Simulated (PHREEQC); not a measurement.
NaOH is added in steps, without added water, to 1 kg of water holding 0.047 mol NaCl, 0.0013 mol KHCO3 and 0.042 mol MgBr2, at 25 °C. Oxygen alone is held at its pressure in air (log pO2 = -0.68). No CO2 enters from the air. The run lets Brucite, Nesquehonite, Halite, Nahcolite, Natron precipitate or redissolve, and no other solid.

Base run: PHREEQC, ion-association model, wateq4f.dat. Each further column changes one thing. The table gives pH.

| NaOH added (mol) | base | MgBr2 from 0.042 to 0.0462 mol/kgw | diluted 100-fold with water | temperature from 25 to 40 °C | no solid may form |
|---|---|---|---|---|---|
| 0 | 7.68 | 7.67 | 7.67 | 7.53 | 7.68 |
| 0.006825 | 9.35 | 9.34 | 11.74 | 8.88 | (withheld) |
| 0.01593 | 9.38 | 9.36 | 12.12 | 8.91 | 11.36 |
| 0.02275 | 9.40 | 9.38 | 12.27 | 8.93 | 11.59 |
| 0.02958 | 9.43 | 9.40 | 12.38 | 8.96 | 11.76 |
| 0.03868 | 9.46 | 9.43 | 12.50 | 8.99 | 11.96 |
| 0.0455 | 9.50 | 9.46 | 12.56 | 9.03 | 12.08 |
| 0.05233 | 9.54 | (withheld) | 12.62 | 9.07 | 12.19 |
| 0.06143 | 9.61 | 9.55 | 12.68 | 9.14 | 12.31 |
| 0.06825 | 9.69 | 9.60 | 12.73 | 9.22 | (withheld) |
| 0.07508 | 9.80 | 9.67 | 12.76 | 9.33 | (withheld) |
| 0.08417 | 10.28 | 9.82 | 12.81 | 9.83 | 12.53 |
| 0.091 | 11.63 | 10.10 | 12.84 | 11.17 | 12.58 |

Task: Fill in the missing entries.

Result: 
- 0.006825, no solid may form: 10.87
- 0.05233, MgBr2 from 0.042 to 0.0462 mol/kgw: 9.49
- 0.06825, no solid may form: 12.39
- 0.07508, no solid may form: 12.45

 Away from 25 °C the constants follow the database's enthalpies or fits; those with neither stay at their 25 °C values. In at least one series the solution becomes supersaturated in solids that the run did not let form, among them Brucite.
